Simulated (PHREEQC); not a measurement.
PHREEQC input (Pitzer model, pitzer.dat):

```
SOLUTION 1
  temp 25
  units mmol/kgw
  pH 7 charge
  Br 2.7
  Na 6.1
  S(6) 1.7
END
```

Output (species under 1e-08 mol/kgw left out):

```
Initial solution 1.

-----------------------------Solution composition------------------------------

	Elements           Molality       Moles

	Br                2.700e-03   2.700e-03
	Na                6.100e-03   6.100e-03
	S(6)              1.700e-03   1.700e-03

----------------------------Description of solution----------------------------

                                       pH  =   7.021      Charge balance
                                       pe  =   4.000
    Specific Conductance (µS/cm,  25°C)  = 717
                        Density (g/cm³)  =   0.99748
                               Volume (L)  =   1.00305
                        Activity of water  =   1.000
                 Ionic strength (mol/kgw)  =   7.800e-03
                       Mass of water (kg)  =   1.000e+00
                 Total alkalinity (eq/kg)  =  -5.678e-19
                       Temperature (°C)  =  25.00
                  Electrical balance (eq)  =  -4.309e-15
 Percent error, 100*(Cat-|An|)/(Cat+|An|)  =  -0.00
                               Iterations  =   5
                         Gamma iterations  =   2
                      Osmotic coefficient  =   0.95559
                         Density of water  =   0.99704
                                  Total H  = 1.110124e+02
                                  Total O  = 5.551302e+01

----------------------------Distribution of species----------------------------

                                                    MacInnes  MacInnes
                                MacInnes       Log       Log       Log    mole V
   Species          Molality    Activity  Molality  Activity     Gamma  cm³/mol

   OH-             1.166e-07   1.062e-07    -6.933    -6.974    -0.041     -4.05
   H+              1.050e-07   9.531e-08    -6.979    -7.021    -0.042      0.00
   H2O             5.551e+01   9.998e-01     1.744    -0.000     0.000     18.07
Br            2.700e-03
   Br-             2.700e-03   2.460e-03    -2.569    -2.609    -0.040     24.72
Na            6.100e-03
   Na+             6.100e-03   5.545e-03    -2.215    -2.256    -0.041     -1.40
S(6)          1.700e-03
   SO4-2           1.700e-03   1.167e-03    -2.770    -2.933    -0.163     14.66
   HSO4-           1.162e-08   1.060e-08    -7.935    -7.975    -0.040     40.33

------------------------------Saturation indices-------------------------------

  Phase               SI** log IAP   log K(298 K,   1 atm)

  H2O(g)           -1.50     -0.00    1.50  H2O
  Mirabilite       -6.21     -7.45   -1.24  Na2SO4:10H2O
  Thenardite       -7.14     -7.45   -0.30  Na2SO4

**For a gas, SI = log10(fugacity). Fugacity = pressure * phi / 1 atm.
  For ideal gases, phi = 1.
```

This is a speciation only: nothing precipitates in the calculation. Rows of some solids may be left out of the saturation table. The pe isn't typed and stays at its default of 4, so the indices of metals, sulfur and redox gases mean little.
